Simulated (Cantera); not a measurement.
An adiabatic, constant-volume homogeneous reactor starts with 9.05 % C2H4, 19.1 % O2, 71.9 % N2, at 1725 K and 0.810 bar.

Model: GRI-Mech 3.0 (53 species, 325 reactions), integrated in Cantera. GRI-Mech 3.0 was tuned for natural gas; its chemistry of ethylene as a main component is partial and can be far from experiment. Above 3000 K some thermodynamic fits are extrapolated.

Predict: time of steepest temperature rise; temperature at 1.00 s; equilibrium temperature; x(O2) at 1.00 s; x(H2O) at 1.00 s; x(NO) at 1.00 s; x(OH) at 1.00 s.


| Property | Value |
|---|---|
| time of steepest temperature rise | 16.9 µs |
| temperature at 1.00 s | 3096 K |
| equilibrium temperature | 3096 K |
| x(O2) at 1.00 s | 0.00815 (gas-phase equilibrium 0.00815) |
| x(H2O) at 1.00 s | 0.0846 (gas-phase equilibrium 0.0846) |
| x(NO) at 1.00 s | 0.00941 (gas-phase equilibrium 0.00941) |
| x(OH) at 1.00 s | 0.0234 (gas-phase equilibrium 0.0234) |
